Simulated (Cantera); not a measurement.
Cantera run:

```python
import numpy as np
import cantera as ct

gas_names = """
    Mg SF6 S2 F SF4
""".split()
cond_names = """
    S(cr1) S(cr2) S(L) MgF2(s) MgF2(L) MgS(s)
""".split()


# ... load() reads the species with a 1 bar reference pressure and builds the phases ...
species = {s.name: s for s in load("nasa_gas.yaml", gas_names) + load("nasa_condensed.yaml", cond_names)}
# Each term lists the table entries of one substance; the one whose range holds T is used.
reactions = {
    'S + 3 MgF2 = 3 Mg(g) + SF6(g)':
        [(-1, ['S(cr1)', 'S(cr2)', 'S(L)']), (-3, ['MgF2(s)', 'MgF2(L)']), (3, ['Mg']), (1, ['SF6'])],
    '3 MgS + SF6(g) = 3 MgF2 + 2 S2(g)':
        [(-3, ['MgS(s)']), (-1, ['SF6']), (3, ['MgF2(s)', 'MgF2(L)']), (2, ['S2'])],
    'MgS + 6 F(g) = SF4(g) + MgF2':
        [(-1, ['MgS(s)']), (-6, ['F']), (1, ['SF4']), (1, ['MgF2(s)', 'MgF2(L)'])],
}


def pick(names, T):
    return next(species[n] for n in names if species[n].thermo.min_temp <= T <= species[n].thermo.max_temp)


results = []
for label, terms in reactions.items():
    print(label)
    print("     T/K   dH/kJ  dS/(J/K)   dG/kJ   log10 K")
    for T in [300, 350, 425, 500, 575, 650, 725, 800, 875, 950]:
        used = [(nu, pick(names, T)) for nu, names in terms]
        dH = sum(nu * s.thermo.h(T) for nu, s in used) / 1e6
        dS = sum(nu * s.thermo.s(T) for nu, s in used) / 1e3
        dG = dH - T * dS / 1e3
        logK = -dG * 1e6 / (ct.gas_constant * T * np.log(10))
        results.append((label, T, dH, dS, dG, logK, [s.name for _, s in used]))
        print(f"{T:8g} {dH:8.1f} {dS:8.1f} {dG:8.1f} {logK:8.2f}")
```

It prints:

```
S + 3 MgF2 = 3 Mg(g) + SF6(g)
     T/K   dH/kJ  dS/(J/K)   dG/kJ   log10 K
     300   2593.5    533.4   2433.5  -423.70
     350   2591.1    525.8   2407.0  -359.22
     425   2584.7    509.5   2368.2  -291.06
     500   2579.7    498.6   2330.4  -243.45
     575   2574.7    489.2   2293.4  -208.33
     650   2570.0    481.6   2257.0  -181.37
     725   2565.6    475.1   2221.1  -160.02
     800   2561.2    469.4   2185.7  -142.71
     875   2556.6    463.9   2150.7  -128.39
     950   2551.8    458.7   2116.1  -116.35
3 MgS + SF6(g) = 3 MgF2 + 2 S2(g)
     T/K   dH/kJ  dS/(J/K)   dG/kJ   log10 K
     300   -858.3    185.9   -914.1   159.15
     350   -857.5    188.3   -923.4   137.81
     425   -856.4    191.1   -937.6   115.24
     500   -855.4    193.2   -952.1    99.46
     575   -854.5    194.9   -966.6    87.81
     650   -853.7    196.3   -981.3    78.86
     725   -852.9    197.5   -996.1    71.76
     800   -852.1    198.6  -1010.9    66.00
     875   -851.3    199.5  -1025.8    61.24
     950   -850.4    200.4  -1040.8    57.23
MgS + 6 F(g) = SF4(g) + MgF2
     T/K   dH/kJ  dS/(J/K)   dG/kJ   log10 K
     300  -2018.1   -646.2  -1824.3   317.63
     350  -2020.0   -652.1  -1791.8   267.41
     425  -2022.2   -657.7  -1742.7   214.18
     500  -2023.6   -660.8  -1693.2   176.88
     575  -2024.6   -662.6  -1643.6   149.30
     650  -2025.1   -663.5  -1593.8   128.08
     725  -2025.4   -663.8  -1544.1   111.24
     800  -2025.4   -663.9  -1494.3    97.56
     875  -2025.3   -663.8  -1444.5    86.23
     950  -2025.1   -663.6  -1394.7    76.68
```

Cantera with NASA thermochemical tables; ideal gases at 1 bar, condensed phases pure. Condensed species are held in their standard states even where they would react or evaporate.
